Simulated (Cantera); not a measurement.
What does this Cantera script print?

```python
import numpy as np
import cantera as ct

gas_names = """
    O2 N2
""".split()
cond_names = """
    B(b) BN(s) B2O3(L)
""".split()


def load(file, names, dense=False):
    # The tables refer to 1 bar. Condensed volumes are neglected.
    table = {s.name: s for s in ct.Species.list_from_file(file)}
    out = []
    for n in names:
        d = dict(table[n].input_data)
        d["thermo"] = dict(d["thermo"], **{"reference-pressure": 1e5})
        if dense:
            d["equation-of-state"] = {"model": "constant-volume", "density": "1e6 g/cm^3"}
        out.append(ct.Species.from_dict(d))
    return out


species = {s.name: s for s in load("nasa_gas.yaml", gas_names) + load("nasa_condensed.yaml", cond_names)}
T = 1650
g = {n: (s.thermo.h(T) - T * s.thermo.s(T)) / (ct.gas_constant * T * np.log(10)) for n, s in species.items()}
valid = cond_names  # the entries whose range holds T


def stable(la, lb):
    # potentials (over RT ln 10) of the two non-metals from log10 p(O2) and log10 p(N2) in bar
    mu = {}
    mu["O"] = (g["O2"] + la) / 2
    mu["N"] = (g["N2"] + lb) / 2
    cost = {}
    for n in valid:
        c = species[n].composition
        cost[n] = (g[n] - sum(c.get(e, 0) * m for e, m in mu.items())) / c["B"]
    return min(cost, key=cost.get)


results = []
for lb in [0, -0.9, -1.8, -2.8, -3.7, -4.6, -5.5, -6.5, -7.4, -8.3, -9.2, -10.2, -11.1, -12]:
    row = [stable(la, lb) for la in [-20, -18.8, -17.5, -16.2, -15, -13.8, -12.5, -11.2, -10, -8.8, -7.5, -6.2, -5, -3.8, -2.5, -1.2, 0]]
    results.append(row)
    print(f"{lb:6.1f}  " + " ".join(f"{valid.index(n):x}" for n in row))
print("key: " + ", ".join(f"{i:x} {n}" for i, n in enumerate(valid)))
```

It prints:

```
   0.0  1 1 1 1 1 2 2 2 2 2 2 2 2 2 2 2 2
  -0.9  1 1 1 1 1 2 2 2 2 2 2 2 2 2 2 2 2
  -1.8  1 1 1 1 2 2 2 2 2 2 2 2 2 2 2 2 2
  -2.8  1 1 1 1 2 2 2 2 2 2 2 2 2 2 2 2 2
  -3.7  1 1 1 2 2 2 2 2 2 2 2 2 2 2 2 2 2
  -4.6  1 1 1 2 2 2 2 2 2 2 2 2 2 2 2 2 2
  -5.5  1 1 2 2 2 2 2 2 2 2 2 2 2 2 2 2 2
  -6.5  1 1 2 2 2 2 2 2 2 2 2 2 2 2 2 2 2
  -7.4  0 0 2 2 2 2 2 2 2 2 2 2 2 2 2 2 2
  -8.3  0 0 2 2 2 2 2 2 2 2 2 2 2 2 2 2 2
  -9.2  0 0 2 2 2 2 2 2 2 2 2 2 2 2 2 2 2
 -10.2  0 0 2 2 2 2 2 2 2 2 2 2 2 2 2 2 2
 -11.1  0 0 2 2 2 2 2 2 2 2 2 2 2 2 2 2 2
 -12.0  0 0 2 2 2 2 2 2 2 2 2 2 2 2 2 2 2
key: 0 B(b), 1 BN(s), 2 B2O3(L)
```

Source: NASA polynomial tables (part measured, part estimated), evaluated in Cantera.
